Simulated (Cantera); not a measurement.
Standard-state values (1 bar) from the NASA 1993 polynomials, evaluated with Cantera. Values are per mole of reaction as written; species without (g) are pure solids or liquids, kept so even where they would boil at 1 bar. VN, VO: taken at fixed stoichiometry.

N2(g) + 4 VO = 2 VO2(g) + 2 VN

| T (K) | ΔH° (kJ) | ΔS° (J/K) | ΔG° (kJ) | log10 K |
|---|---|---|---|---|
| 300 | 827.5 | 256.9 | 750.4 | -130.65 |
| 400 | 822.8 | 243.6 | 725.4 | -94.73 |
| 450 | ? | ? | ? | ? |
| 500 | 818.4 | 233.7 | 701.6 | -73.29 |
| 550 | ? | ? | ? | ? |
| 600 | ? | ? | ? | ? |
| 650 | ? | ? | ? | ? |
| 700 | 809.6 | 218.9 | 656.4 | -48.98 |
| 750 | 807.3 | 215.7 | 645.5 | -44.96 |
| 800 | 804.9 | 212.7 | 634.8 | -41.45 |
| 850 | 802.5 | 209.7 | 624.3 | -38.36 |
| 900 | 799.9 | 206.7 | 613.8 | -35.63 |

Q: Fill in the missing entries.

A: 
- 450, ΔH° (kJ): 820.6
- 450, ΔS° (J/K): 238.3
- 450, ΔG° (kJ): 713.4
- 450, log10 K: -82.80
- 550, ΔH° (kJ): 816.2
- 550, ΔS° (J/K): 229.5
- 550, ΔG° (kJ): 690.0
- 550, log10 K: -65.53
- 600, ΔH° (kJ): 814.0
- 600, ΔS° (J/K): 225.7
- 600, ΔG° (kJ): 678.6
- 600, log10 K: -59.08
- 650, ΔH° (kJ): 811.8
- 650, ΔS° (J/K): 222.2
- 650, ΔG° (kJ): 667.4
- 650, log10 K: -53.63
